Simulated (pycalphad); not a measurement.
Computed with pycalphad from the COST 507 light-alloy database (1999), at 1 atm. The data set is of 1999 and partly superseded. Phase fractions are per mole of atoms. Diffusion is slow at the low end, where real alloys seldom reach equilibrium.

Q: Give the equilibrium state of Hf-1.66B (at.%) at 502 °C.

A: HCP_A3, fraction 0.967, with <0.01 B at.%; BM, fraction 0.033, with 50.0 B at.%.

Q: Give the equilibrium state of Hf-1.66B (at.%) at 2002 °C.

A: 
```
T = 2275.00 K, P = 101325 Pa, N = 1 mol of atoms
G = -177498 J/mol, H = 71268 J/mol, S = 109.35 J/(mol K)  (SER reference)
chemical potentials (J/mol): Hf -176598, B -230808
phase             fraction      x(Hf)       x(B)
BCC_A2              0.8998     0.9939     0.0061
LIQUID              0.1002     0.8891     0.1109
```

Database names, with the compositions (at.%) that they take in these runs: BM: Hf 50 B 50. BCC_A2 is bcc; HCP_A3 is hcp.
